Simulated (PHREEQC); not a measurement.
A made-up water analysis in mg/L, 25 °C, pH 3.28, pe 11.7:

```
constituent    mg/L
-----------  ------
Na             43.5
K              43.4
Ca             64.9
Mg             9.07
Cl               40
S(6) as SO4     335
Si as SiO2      2.3
Zn             8.09
Sr            0.592
Cd             3.38
B            0.0351
```

Valence states are taken as typed.

Model: ion-association model, wateq4f.dat, run in PHREEQC.

### Question
Give the saturation index SI = log(IAP/K) of Goslarite (ZnSO4:7H2O), Celestite (SrSO4), SiO2(a) (SiO2), Quartz (SiO2), Epsomite (MgSO4:7H2O), Chalcedony (SiO2), Gypsum (CaSO4:2H2O), before anything precipitates. Which could form?

### Answer
Goslarite -4.97; Celestite -1.54; SiO2(a) -1.70; Quartz -0.44; Epsomite -4.31; Chalcedony -0.86; Gypsum -1.21. All of them are undersaturated. (pH 3.28.)
